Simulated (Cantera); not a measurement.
Input: 1 mol Ti(NMe2)4, 4.5 mol CH4, 73 mol N2, equilibrated at 10000 Pa.

Cantera equilibrium calculation (NASA polynomials, part measured and part estimated; ideal gas, pure solids and liquids). Candidate condensed phases: C, C6H6, C7H8, C8H18, Ti, TiC, TiN; 93 gas species. The feed counts by its element totals alone. TiN, TiC: taken at fixed stoichiometry. Condensed phases not in the tables: solid solutions among these carbides, nitrides and lower oxides. Kinetics and transport are ignored.

x: gas mole fraction; n: condensed amount in mol.

```
T (°C)   x N2   x H2     x HCN       x H     x HNC  x C2H2 (acetylene)  n C(graphite)  n TiN(s)  n TiC(s)
------  -----  -----  --------  --------  --------  ------------------  -------------  --------  --------
1225    0.780  0.220  0.000431   2.55e-5   7.23e-6             1.94e-6           12.5      1.00         0
1275    0.780  0.220  0.000607   4.56e-5   1.19e-5             3.44e-6           12.4      1.00         0
1325    0.780  0.219  0.000836   7.88e-5   1.90e-5             5.91e-6           12.4      1.00         0
1375    0.779  0.219   0.00113  0.000132   2.95e-5             9.81e-6           12.4      1.00         0
1425    0.780  0.218   0.00149  0.000213   4.45e-5             1.57e-5           11.3         0      1.00
1475    0.780  0.218         …         …         …                   …           11.3         0      1.00
1525    0.780  0.217   0.00250  0.000519   9.45e-5             3.75e-5           11.2         0      1.00
1575    0.779  0.217   0.00317  0.000780  0.000134             5.58e-5           11.2         0      1.00
1625    0.779  0.216   0.00396   0.00115  0.000185             8.12e-5           11.1         0      1.00
1675    0.778  0.215         …         …         …                   …           11.0         0      1.00
1725    0.777  0.214   0.00597   0.00235  0.000338            0.000162           10.9         0     1.000
1775    0.776  0.213   0.00720   0.00327  0.000446            0.000223           10.7         0     1.000
1825    0.775  0.211   0.00861   0.00447  0.000580            0.000301           10.6         0     1.000
1875    0.773  0.209    0.0102   0.00603  0.000744            0.000401           10.4         0     1.000
```

What belongs in the gaps?


- 1675, x HCN: 0.00489
- 1675, x H: 0.00166
- 1675, x HNC: 0.000252
- 1675, x C2H2 (acetylene): 0.000116
- 1475, x HCN: 0.00195
- 1475, x H: 0.000337
- 1475, x HNC: 6.55e-5
- 1475, x C2H2 (acetylene): 2.46e-5
